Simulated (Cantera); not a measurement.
Cantera run:

```python
import numpy as np
import cantera as ct

gas_names = """
    SiCL2 CL2 SiO
""".split()
cond_names = """
    SiO2(Lqz) SiO2(hqz) SiO2(L)
""".split()


# ... load() reads the species with a 1 bar reference pressure and builds the phases ...
species = {s.name: s for s in load("nasa_gas.yaml", gas_names) + load("nasa_condensed.yaml", cond_names)}
# Each term lists the table entries of one substance; the one whose range holds T is used.
reactions = {
    'SiCl2(g) + SiO2 = Cl2(g) + 2 SiO(g)':
        [(-1, ['SiCL2']), (-1, ['SiO2(Lqz)', 'SiO2(hqz)', 'SiO2(L)']), (1, ['CL2']), (2, ['SiO'])],
}


def pick(names, T):
    return next(species[n] for n in names if species[n].thermo.min_temp <= T <= species[n].thermo.max_temp)


results = []
for label, terms in reactions.items():
    print(label)
    print("     T/K   dH/kJ  dS/(J/K)   dG/kJ   log10 K")
    for T in [300, 673, 748, 823, 898, 973]:
        used = [(nu, pick(names, T)) for nu, names in terms]
        dH = sum(nu * s.thermo.h(T) for nu, s in used) / 1e6
        dS = sum(nu * s.thermo.s(T) for nu, s in used) / 1e3
        dG = dH - T * dS / 1e3
        logK = -dG * 1e6 / (ct.gas_constant * T * np.log(10))
        results.append((label, T, dH, dS, dG, logK, [s.name for _, s in used]))
        print(f"{T:8g} {dH:8.1f} {dS:8.1f} {dG:8.1f} {logK:8.2f}")
```

It prints:

```
SiCl2(g) + SiO2 = Cl2(g) + 2 SiO(g)
     T/K   dH/kJ  dS/(J/K)   dG/kJ   log10 K
     300    878.6    323.4    781.6  -136.09
     673    873.9    314.0    662.5   -51.42
     748    872.3    311.9    639.1   -44.63
     823    870.6    309.6    615.8   -39.08
     898    868.4    307.0    592.7   -34.47
     973    867.1    305.6    569.7   -30.58
```

Source: NASA polynomial tables (part measured, part estimated), evaluated in Cantera. Condensed species are held in their standard states even where they would react or evaporate.
